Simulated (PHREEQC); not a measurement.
A solution holds 0.003 mol NaAsO2 per kg of water, at 20 °C. Closed to the air; pH follows from the charge balance.

Equilibrium calculation in PHREEQC: ion-association model, wateq4f.dat.

Precipitation was switched off in this run.

**Question.** Predict the pH, ionic strength.

**Answer.** pH 10.40; ionic strength 0.00300 mol/kgw.

**Question.** In which forms is As present?

**Answer.** H2AsO3- 94 %, H3AsO3 6.0 % of the As.
